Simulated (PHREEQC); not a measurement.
Part of a PHREEQC output (ion-association model, wateq4f.dat) (species under 1e-09 mol/kgw left out):

```
Initial solution 1.

-----------------------------Solution composition------------------------------

	Elements           Molality       Moles

	Ag                4.680e-02   4.680e-02
	N(5)              4.870e-02   4.870e-02
	Na                1.900e-03   1.900e-03

----------------------------Description of solution----------------------------

                                       pH  =   6.686      Charge balance
                                       pe  =   4.000
                        Activity of water  =   0.998
                 Ionic strength (mol/kgw)  =   4.795e-02
                       Mass of water (kg)  =   1.000e+00
                 Total alkalinity (eq/kg)  =   4.031e-18
                       Temperature (°C)  =  25.00
                  Electrical balance (eq)  =  -1.262e-14
 Percent error, 100*(Cat-|An|)/(Cat+|An|)  =  -0.00
                               Iterations  =   4
                                  Total H  = 1.110124e+02
                                  Total O  = 5.565232e+01

----------------------------Distribution of species----------------------------

                                               Log       Log       Log    mole V
   Species          Molality    Activity  Molality  Activity     Gamma  cm³/mol

   H+              2.411e-07   2.062e-07    -6.618    -6.686    -0.068      0.00
   OH-             5.951e-08   4.846e-08    -7.225    -7.315    -0.089     (0)
   H2O             5.551e+01   9.984e-01     1.744    -0.001     0.000     18.07
Ag            4.680e-02
   Ag+             4.605e-02   3.793e-02    -1.337    -1.421    -0.084     (0)
   AgNO3           7.467e-04   7.550e-04    -3.127    -3.122     0.005     (0)
   AgOH            1.816e-07   1.836e-07    -6.741    -6.736     0.005     (0)
N(5)          4.870e-02
   NO3-            4.795e-02   3.881e-02    -1.319    -1.411    -0.092     (0)
   AgNO3           7.467e-04   7.550e-04    -3.127    -3.122     0.005     (0)
Na            1.900e-03
   Na+             1.900e-03   1.569e-03    -2.721    -2.804    -0.083     (0)

------------------------------Saturation indices-------------------------------

  Phase               SI** log IAP   log K(298 K,   1 atm)

  Ag2O             -2.05     10.53   12.58  Ag2O
  AgMetal           8.09     -5.42  -13.51  Ag
  H2(g)           -21.37    -24.52   -3.15  H2
  H2O(g)           -1.51     -0.00    1.51  H2O
  O2(g)           -40.45    -43.34   -2.89  O2

**For a gas, SI = log10(fugacity). Fugacity = pressure * phi / 1 atm.
  For ideal gases, phi = 1.
```

What share of the Ag does its main species hold, and what mean charge does dissolved Ag carry?

Ag+ holds 98 % of the Ag; over all its species the charge per Ag is 0.98.

No solid was allowed to form. Rows of some solids may be left out of the saturation table. The pe isn't typed and stays at its default of 4, so the indices of metals, sulfur and redox gases mean little.
